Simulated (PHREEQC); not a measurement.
Make-up at 25 °C: 0.0018 mol/kgw Pb(NO3)2, 0.02 mol/kgw CuCl2 and 0.11 mol/kgw NaCl. Closed to the air; pH follows from the charge balance.

The numbers come from PHREEQC with the ion-association model, wateq4f.dat.

Question: Give the saturation index SI = log(IAP/K) of Atacamite (Cu2(OH)3Cl), Tenorite (CuO), Cotunnite (PbCl2), Pb(OH)2 (Pb(OH)2), before anything precipitates. Which could form?

Answer: Atacamite +1.26; Tenorite -0.49; Cotunnite -0.90; Pb(OH)2 -2.53. Supersaturated: Atacamite. (pH 4.67.)
